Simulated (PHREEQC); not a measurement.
PHREEQC input (ion-association model, wateq4f.dat):

```
SOLUTION 1
  temp 25
  units mol/kgw
  pH 7 charge
  N(5) 0.44
  Cl 0.019
  Mn(2) 0.0095
  F 0.0088
  Cs 0.0088
END
```

Output (species under 1e-12 mol/kgw left out):

```
Initial solution 1.

-----------------------------Solution composition------------------------------

	Elements           Molality       Moles

	Cl                1.900e-02   1.900e-02
	Cs                8.800e-03   8.800e-03
	F                 8.800e-03   8.800e-03
	Mn(2)             9.500e-03   9.500e-03
	N(5)              4.400e-01   4.400e-01

----------------------------Description of solution----------------------------

                                       pH  =   0.481      Charge balance
                                       pe  =   4.000
                        Activity of water  =   0.984
                 Ionic strength (mol/kgw)  =   4.664e-01
                       Mass of water (kg)  =   1.000e+00
                 Total alkalinity (eq/kg)  =  -4.400e-01
                       Temperature (°C)  =  25.00
                  Electrical balance (eq)  =   2.742e-17
 Percent error, 100*(Cat-|An|)/(Cat+|An|)  =   0.00
                               Iterations  =  10
                                  Total H  = 1.114524e+02
                                  Total O  = 5.682622e+01

----------------------------Distribution of species----------------------------

                                               Log       Log       Log    mole V
   Species          Molality    Activity  Molality  Activity     Gamma  cm³/mol

   H+              4.312e-01   3.306e-01    -0.365    -0.481    -0.115      0.00
   H2O             5.551e+01   9.844e-01     1.744    -0.007     0.000     18.07
Cl            1.900e-02
   Cl-             1.884e-02   1.221e-02    -1.725    -1.913    -0.188     (0)
   MnCl+           1.619e-04   1.109e-04    -3.791    -3.955    -0.164     (0)
   MnCl2           5.311e-07   5.914e-07    -6.275    -6.228     0.047     (0)
   MnCl3-          2.903e-09   1.989e-09    -8.537    -8.701    -0.164     (0)
Cs            8.800e-03
   Cs+             8.800e-03   6.440e-03    -2.056    -2.191    -0.136     (0)
F             8.800e-03
   HF              8.362e-03   9.310e-03    -2.078    -2.031     0.047     (0)
   H2F2            2.029e-04   2.259e-04    -3.693    -3.646     0.047     (0)
   F-              2.943e-05   1.878e-05    -4.531    -4.726    -0.195     (0)
   HF2-            1.051e-06   6.708e-07    -5.978    -6.173    -0.195     (0)
   MnF+            4.225e-07   2.895e-07    -6.374    -6.538    -0.164     (0)
H(0)          1.390e-12
Mn(2)         9.500e-03
   Mn+2            8.749e-03   2.229e-03    -2.058    -2.652    -0.594     (0)
   Mn(NO3)2        5.883e-04   6.550e-04    -3.230    -3.184     0.047     (0)
   MnCl+           1.619e-04   1.109e-04    -3.791    -3.955    -0.164     (0)
   MnCl2           5.311e-07   5.914e-07    -6.275    -6.228     0.047     (0)
   MnF+            4.225e-07   2.895e-07    -6.374    -6.538    -0.164     (0)
   MnCl3-          2.903e-09   1.989e-09    -8.537    -8.701    -0.164     (0)
N(5)          4.400e-01
   NO3-            4.388e-01   2.717e-01    -0.358    -0.566    -0.208     (0)
   Mn(NO3)2        5.883e-04   6.550e-04    -3.230    -3.184     0.047     (0)

------------------------------Saturation indices-------------------------------

  Phase               SI** log IAP   log K(298 K,   1 atm)

  Birnessite      -36.34      7.26   43.60  MnO2
  H2(g)            -8.96    -12.11   -3.15  H2
  H2O(g)           -1.52     -0.01    1.51  H2O
  Hausmannite     -57.17      3.86   61.03  Mn3O4
  Manganite       -22.56      2.78   25.34  MnOOH
  MnCl2:4H2O       -9.22     -6.51    2.71  MnCl2:4H2O
  Nsutite         -35.31      7.26   42.56  MnO2
  O2(g)           -65.28    -68.17   -2.89  O2
  Pyrochroite     -16.90     -1.70   15.20  Mn(OH)2
  Pyrolusite      -34.12      7.26   41.38  MnO2

**For a gas, SI = log10(fugacity). Fugacity = pressure * phi / 1 atm.
  For ideal gases, phi = 1.
```

Precipitation was switched off in this run. Rows of some solids may be left out of the saturation table. The pe isn't typed and stays at its default of 4, so the indices of metals, sulfur and redox gases mean little.
